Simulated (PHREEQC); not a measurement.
# Polishing slurry liquid (model solution)

A solution holds 0.013 mol HNO3 and 0.0039 mol CuSO4 per kg of water, at 37 °C. Closed to the air; pH follows from the charge balance.

Model: ion-association model, wateq4f.dat, run in PHREEQC.

Task: Give the saturation index SI = log(IAP/K) of Chalcanthite (CuSO4:5H2O), Tenorite (CuO), before anything precipitates. Which could form?

Result: Chalcanthite -3.09; Tenorite -5.90. All of them are undersaturated. (pH 2.00.)

At this temperature some constants are extrapolated from 25 °C, and those without enthalpy data are left unchanged.
